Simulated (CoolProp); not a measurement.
The fluid at 293.15 K and 0.549 MPa expands adiabatically to 0.045 MPa with isentropic efficiency 1. The same conditions are run with several fluids, on thermodynamics alone (safety and materials aside).

Computed with CoolProp (reference Helmholtz-energy equation of state of each fluid (R22: Kamei 1995; sulfur hexafluoride: Guder 2009; CHF3 (R23): Penoncello 2003; carbonyl sulfide: Lemmon 2006)).

```csv
fluid,work (kJ/kg),final temperature (K),final phase,final density (kg/m³)
R22,55.1,___,___,2.37
sulfur hexafluoride,___,___,gas,3.51
CHF3 (R23),67.7,___,gas,___
carbonyl sulfide,___,206.9,"two-phase, vapour fraction 0.911",___
```

Problem. What belongs in the gaps?

Solution. 
- R22, final temperature (K): 216.4
- R22, final phase: two-phase, vapour fraction 0.932
- sulfur hexafluoride, work (kJ/kg): 35.8
- sulfur hexafluoride, final temperature (K): 227.9
- CHF3 (R23), final temperature (K): 182.7
- CHF3 (R23), final density (kg/m³): 2.12
- carbonyl sulfide, work (kJ/kg): 77.0
- carbonyl sulfide, final density (kg/m³): 1.75
